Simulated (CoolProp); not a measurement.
The fluid at 467.55 K and 0.805 MPa (liquid) is heated at constant pressure to 493.6 K. The same conditions are run with several fluids, on thermodynamics alone (safety and materials aside).

The numbers come from the reference Helmholtz-energy equation of state of each fluid (n-dodecane: Lemmon 2004; ethylbenzene: Zhou 2012; dodecamethylpentasiloxane (MD3M): Thol 2019; decamethyltetrasiloxane (MD2M): Thol 2017; n-decane: Lemmon 2006) in CoolProp.

### Question
Rank n-dodecane, ethylbenzene, dodecamethylpentasiloxane (MD3M), decamethyltetrasiloxane (MD2M), n-decane by heat (kJ/kg), highest first.

### Answer
n-decane (77.0), n-dodecane (76.1), ethylbenzene (63.1), decamethyltetrasiloxane (MD2M) (55.6), dodecamethylpentasiloxane (MD3M) (54.8)

| fluid | final density (kg/m³) |
|---|---|
| n-dodecane | 592 |
| ethylbenzene | 668 |
| dodecamethylpentasiloxane (MD3M) | 671 |
| decamethyltetrasiloxane (MD2M) | 638 |
| n-decane | 560 |
